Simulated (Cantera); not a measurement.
What does this Cantera script print?

```python
import numpy as np
import cantera as ct

gas_names = [...]  # 151 gases of nasa_gas.yaml made of C, H, N, O, Si
cond_names = """
    C(gr) C6H6(L) C7H8(L) C8H18(L),n-octa H2O(s) H2O(L) Si(cr) Si(L) SiC(b) SiO2(Lqz) SiO2(hqz) SiO2(L)
    Si2N2O(s) Si3N4(a)
""".split()


# ... load() reads the species with a 1 bar reference pressure and builds the phases ...
atoms = {
    'SiC': {'Si': 1, 'C': 1},
    'N2O': {'N': 2, 'O': 1},
    'H2': {'H': 2},
}
top_T = {'C(gr)': 4500, 'SiC(b)': 3050, 'Si2N2O(s)': 2100, 'Si3N4(a)': 2400}  # K; cautious upper limits of use, not melting points


# ... equilibrate(T, P, feed) seeds the gas with the atoms and calls Mixture.equilibrate('TP', solver="vcs", rtol=1e-11, max_steps=5000) ...
results = []
P = 19000  # Pa
for T in [1848, 1873, 1898, 1923, 1948, 1973, 1998, 2023, 2048, 2073]:
    for m in [0.39, 1.1, 1.9, 2.6, 3.3, 4.1, 4.8]:
        feed = {'SiC': 1, 'N2O': m, 'H2': 39}  # mol
        mix = equilibrate(T, P, feed)
        results.append((T, P, feed, dict(zip(mix.species_names, mix.species_moles))))

for T, P, feed, n in results:
    print(f"{T:7g} {feed['N2O']:10.4g}  " + (" + ".join(c for c in cond_names if n.get(c, 0) > 1e-12) or "gas only"))
```

Result:

```
   1848       0.39  SiC(b)
   1848        1.1  SiC(b)
   1848        1.9  SiC(b) + Si2N2O(s)
   1848        2.6  SiO2(L)
   1848        3.3  SiO2(L)
   1848        4.1  SiO2(L)
   1848        4.8  SiO2(L)
   1873       0.39  SiC(b)
   1873        1.1  SiC(b)
   1873        1.9  SiC(b)
   1873        2.6  SiO2(L)
   1873        3.3  SiO2(L)
   1873        4.1  SiO2(L)
   1873        4.8  SiO2(L)
   1898       0.39  SiC(b)
   1898        1.1  SiC(b)
   1898        1.9  SiC(b)
   1898        2.6  SiO2(L)
   1898        3.3  SiO2(L)
   1898        4.1  SiO2(L)
   1898        4.8  SiO2(L)
   1923       0.39  SiC(b)
   1923        1.1  SiC(b)
   1923        1.9  SiC(b)
   1923        2.6  SiO2(L)
   1923        3.3  SiO2(L)
   1923        4.1  SiO2(L)
   1923        4.8  SiO2(L)
   1948       0.39  SiC(b)
   1948        1.1  SiC(b)
   1948        1.9  SiC(b)
   1948        2.6  SiO2(L)
   1948        3.3  SiO2(L)
   1948        4.1  SiO2(L)
   1948        4.8  SiO2(L)
   1973       0.39  SiC(b)
   1973        1.1  SiC(b)
   1973        1.9  SiC(b)
   1973        2.6  SiO2(L)
   1973        3.3  SiO2(L)
   1973        4.1  SiO2(L)
   1973        4.8  SiO2(L)
   1998       0.39  SiC(b)
   1998        1.1  SiC(b)
   1998        1.9  SiC(b)
   1998        2.6  gas only
   1998        3.3  SiO2(L)
   1998        4.1  SiO2(L)
   1998        4.8  SiO2(L)
   2023       0.39  SiC(b)
   2023        1.1  SiC(b)
   2023        1.9  SiC(b)
   2023        2.6  gas only
   2023        3.3  SiO2(L)
   2023        4.1  SiO2(L)
   2023        4.8  SiO2(L)
   2048       0.39  SiC(b)
   2048        1.1  SiC(b)
   2048        1.9  SiC(b)
   2048        2.6  gas only
   2048        3.3  gas only
   2048        4.1  SiO2(L)
   2048        4.8  SiO2(L)
   2073       0.39  SiC(b)
   2073        1.1  SiC(b)
   2073        1.9  SiC(b)
   2073        2.6  gas only
   2073        3.3  gas only
   2073        4.1  SiO2(L)
   2073        4.8  SiO2(L)
```

Equilibrium computed with Cantera from the NASA thermochemical tables; the gas is ideal and each condensed phase is pure. Mutual solubility and eutectic melting of coexisting phases are not modelled. The tables hold silica as quartz up to 1696 K and as liquid above; real silica turns to tridymite and cristobalite and melts near 1996 K.
